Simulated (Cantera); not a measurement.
**Dilute partial oxidation**

A perfectly stirred reactor is fed with C2H6 : O2 : N2 = 0.021 : 0.0083 : 1 (molar parts), at 0.650 bar; it is held at 1123 K, and followed from long to short residence time.

Detailed kinetics in Cantera: GRI-Mech 3.0 (53 species, 325 reactions). GRI-Mech 3.0 stops at C3 and has no aromatics, soot or wall deposition, so with more carbon than oxygen in the feed, carbon stays in small species such as C2H2 where larger ones or solid carbon would form.

```tsv
τ (s)	x C2H6	x O2	x CH4	x CO	x CO2	x CH3
15	0.000241	0.000108	0.00701	0.0124	0.000364	2.05e-6
3.7	0.000489	0.000227	0.00674	0.0119	0.000313	3.88e-6
0.94	0.00106	0.000484	0.00614	0.0109	0.000284	7.10e-6
0.23	0.00246	0.00111	0.00467	0.00896	0.000245	1.22e-5
0.059	0.00558	0.00262	0.00236	0.00567	0.000149	1.66e-5
0.015	0.0123	0.00574	0.000412	0.00141	2.52e-5	1.06e-5
0.0037	0.0202	0.00804	4.99e-6	3.50e-7	1.82e-9	7.79e-7
0.00092	0.0204	0.00806	1.57e-6	2.10e-9	9.14e-11	1.03e-6
```
x: mole fraction; the columns are a selection and need not sum to one.
